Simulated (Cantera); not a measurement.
Charge: 1 mol FeS, 19 mol H₂.

Cantera equilibrium calculation (NASA polynomials, part measured and part estimated; ideal gas, pure solids and liquids). Candidate condensed phases: Fe, FeS, FeS₂, S; 8 gas species. Metal and sulfide melt together well below either melting point, which pure phases cannot show. Mutual solubility and eutectic melting of coexisting phases are not modelled. FeS: taken at fixed stoichiometry. Kinetics and transport are ignored.

Stable condensed phases, one row left out:

```
T in °C \ P in Pa
              10      52     270    1400    7200   37000  190000 1000000
   1427        A       B       B       C       C       C       C       C
   1327        B       B       B       C       C       C       C       C
   1227        B       B       C       C       C       C       C       C
   1027        C       C       C       C       C       C       C       C
    927        C       C       C       C       C       C       C       C
    827        C       C       C       C       C       C       C       C
    727        C       C       C       C       C       C       C       C
    627        C       C       C       C       C       C       C       C
    527        C       C       C       C       C       C       C       C
    427        C       C       C       C       C       C       C       C
    327        C       C       C       C       C       C       C       C
```

A: gas only; B: Fe; C: Fe + FeS.

**Question.** Give the row for 1127 °C.

**Answer.** 10: Fe; 52: Fe + FeS; 270: Fe + FeS; 1400: Fe + FeS; 7200: Fe + FeS; 37000: Fe + FeS; 190000: Fe + FeS; 1000000: Fe + FeS.
